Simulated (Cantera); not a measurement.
# Silicon oxide and oxynitride deposition: HMDSO + CO2

Input: 1 mol HMDSO, 2 mol CO2.

Method: chemical equilibrium by Gibbs-energy minimisation in Cantera with the NASA 1993 tables (ideal gas, pure condensed phases). Candidate condensed phases: C, C6H6, C7H8, C8H18, H2O, Si, SiC, SiO2; 123 gas species. The feed counts by its element totals alone. Mutual solubility and eutectic melting of coexisting phases are not modelled. The tables hold silica as quartz up to 1696 K and as liquid above; real silica turns to tridymite and cristobalite and melts near 1996 K. Kinetics and transport are ignored.

Stable condensed phases:

```
T in K \ P in Pa
              5     26    140    710   3700  19000 100000
   1673       A      A      A      A      A      A      B
   1598       A      A      A      A      A      A      C
   1523       A      A      A      A      A      B      C
   1448       A      A      A      A      B      C      C
   1373       A      A      A      B      C      C      C
   1298       A      A      A      C      C      C      C
   1223       A      A      C      C      C      C      C
   1148       B      C      C      C      C      C      C
   1073       C      C      C      C      C      C      C
    998       C      C      C      C      C      C      C
    923       C      C      C      C      C      C      C
    848       C      C      C      C      C      C      C
    773       C      C      C      C      C      C      C
    698       C      C      C      C      C      C      C
```

A: C + SiC; B: C + SiC + SiO2; C: C + SiO2.
